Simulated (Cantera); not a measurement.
Input (Python, Cantera) and output of one run.

```python
import numpy as np
import cantera as ct

gas_names = """
    H C2H6 CH4 HCL C6H6 CHCL3
""".split()
cond_names = """

""".split()


# ... load() reads the species with a 1 bar reference pressure and builds the phases ...
species = {s.name: s for s in load("nasa_gas.yaml", gas_names) + load("nasa_condensed.yaml", cond_names)}
# Each term lists the table entries of one substance; the one whose range holds T is used.
reactions = {
    '2 H(g) + C2H6(g) = 2 CH4(g)':
        [(-2, ['H']), (-1, ['C2H6']), (2, ['CH4'])],
    '9 HCl(g) + C6H6(g) = 3 CHCl3(g) + 3 CH4(g)':
        [(-9, ['HCL']), (-1, ['C6H6']), (3, ['CHCL3']), (3, ['CH4'])],
}


def pick(names, T):
    return next(species[n] for n in names if species[n].thermo.min_temp <= T <= species[n].thermo.max_temp)


results = []
for label, terms in reactions.items():
    print(label)
    print("     T/K   dH/kJ  dS/(J/K)   dG/kJ   log10 K")
    for T in [1373, 1398, 1423, 1448, 1473, 1498, 1523]:
        used = [(nu, pick(names, T)) for nu, names in terms]
        dH = sum(nu * s.thermo.h(T) for nu, s in used) / 1e6
        dS = sum(nu * s.thermo.s(T) for nu, s in used) / 1e3
        dG = dH - T * dS / 1e3
        logK = -dG * 1e6 / (ct.gas_constant * T * np.log(10))
        results.append((label, T, dH, dS, dG, logK, [s.name for _, s in used]))
        print(f"{T:8g} {dH:8.1f} {dS:8.1f} {dG:8.1f} {logK:8.2f}")
```

Output:

```
2 H(g) + C2H6(g) = 2 CH4(g)
     T/K   dH/kJ  dS/(J/K)   dG/kJ   log10 K
    1373   -522.5   -119.0   -359.1    13.66
    1398   -522.7   -119.1   -356.1    13.31
    1423   -522.9   -119.3   -353.2    12.96
    1448   -523.1   -119.4   -350.2    12.63
    1473   -523.3   -119.5   -347.2    12.31
    1498   -523.4   -119.7   -344.2    12.00
    1523   -523.6   -119.8   -341.2    11.70
9 HCl(g) + C6H6(g) = 3 CHCl3(g) + 3 CH4(g)
     T/K   dH/kJ  dS/(J/K)   dG/kJ   log10 K
    1373    214.5   -519.0    927.0   -35.27
    1398    215.0   -518.6    940.0   -35.12
    1423    215.6   -518.1    952.9   -34.98
    1448    216.2   -517.7    965.9   -34.84
    1473    216.8   -517.3    978.8   -34.71
    1498    217.4   -516.9    991.7   -34.58
    1523    218.1   -516.5   1004.7   -34.46
```

Source: NASA polynomial tables (part measured, part estimated), evaluated in Cantera. Condensed species are held in their standard states even where they would react or evaporate.
